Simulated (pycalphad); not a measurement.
CALPHAD calculation (pycalphad, COST 507 light-alloy database (1999)), 1 atm. The data set is of 1999 and partly superseded. Kinetics are ignored, which matters at the lower temperatures.

Q: Which phases does C-76 at.% Hf hold at 1347 °C, with what compositions and amounts?

A: fcc with 63.8 at.% Hf and hcp with 94.5 at.% Hf. The lever rule gives (76 − 63.8)/(94.5 − 63.8) = 0.40 of hcp and 0.60 of fcc.

Q: Which phases does C-41 at.% Hf hold at 2700 °C, with what compositions and amounts?

A: graphite with none at.% Hf and fcc with 50.1 at.% Hf. The lever rule gives (41 − 0.0)/(50.1 − 0.0) = 0.82 of fcc and 0.18 of graphite.

Q: Which phases does C-71 at.% Hf hold at 2140 °C, with what compositions and amounts?

A: fcc with 65.8 at.% Hf and hcp with 89.6 at.% Hf. The lever rule gives (71 − 65.8)/(89.6 − 65.8) = 0.22 of hcp and 0.78 of fcc.

Q: Which phases does C-33 at.% Hf hold at 507 °C, with what compositions and amounts?

A: graphite with none at.% Hf and fcc with 50.5 at.% Hf. The lever rule gives (33 − 0.0)/(50.5 − 0.0) = 0.65 of fcc and 0.35 of graphite.

An entry "none" or "no" means that the model of the phase leaves that element out. The fcc model also describes the rock-salt carbide or nitride (TiC, TiN, HfC).
